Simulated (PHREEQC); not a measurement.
Polishing slurry liquid: speciation

A solution holds 0.0067 mol HNO3, 5.1e-05 mol Al(NO3)3 and 0.012 mol CO2 per kg of water, at 85 °C. Closed to the air; pH follows from the charge balance.

The numbers come from PHREEQC with the ion-association model, wateq4f.dat.

Task: Give the saturation index SI = log(IAP/K) of Boehmite (AlOOH), Gibbsite (Al(OH)3), Al(OH)3(a) (Al(OH)3), before anything precipitates. Which could form?

Result: Boehmite -3.14; Gibbsite -3.33; Al(OH)3(a) -5.56. All of them are undersaturated. (pH 2.21.)

Constants without temperature data keep their 25 °C values here.
